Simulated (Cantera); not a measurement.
A freely propagating, adiabatic, planar premixed flame of C2H6 : O2 : N2 = 1 : 2.92 : 11 (molar parts), unburnt at 450 K and 97.5 Torr; mixture-averaged transport, grid criteria slope 0.08 and curve 0.16, no radiation.

Cantera simulation using GRI-Mech 3.0 (53 species, 325 reactions); the numbers are that mechanism's predictions, not measurements. Burning velocities carry a grid error of a few per cent, more on coarse grids.

Q: What does this change do: C2H6 1 to 0.8 parts?

A: 
| quantity | before | after |
|---|---|---|
| laminar burning velocity | 103 cm/s | 105 cm/s |
| thermal thickness | 2.06 mm | 2.05 mm |
| peak x(CH4) | 0.00349 | 0.00211 |
| peak x(C2H4) | 0.00633 | 0.00441 |
| peak x(H2) | 0.0401 | 0.0247 |
